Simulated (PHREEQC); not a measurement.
Predominance of Fe at 25 °C: total Fe 1e-06 mol/kgw, in an inert sodium salt; pH is set by adding NaOH or an inert acid, and the ionic strength runs from 0.010 to 0.15 mol/kgw over the map. No CO2 enters from the air. The second axis is log10 of total F in mol/kgw; Fe is present as Fe(3), under 0.21 atm of O2. Only these solids could form: Hematite.  Each point names the form that holds most of the Fe.

Equilibrium calculation in PHREEQC: ion-association model, wateq4f.dat.

Q: At log total F = -3.1, how does the predominant form change with pH (grid from 1 to 13, step 1)?

A: FeF+2 at pH 1; FeF2+ at pH 2; Hematite (solid) at pH 3 to 13.

Q: At log total F = -4.6, how does the predominant form change with pH (grid from 1 to 13, step 1)?

A: Fe+3 at pH 1; Hematite (solid) at pH 2 to 13.

Phases and species missing from the database can't appear, and slow reactions may keep a real system off this map. Fluoro complexes past AlF4- and FeF3 are missing from the database.
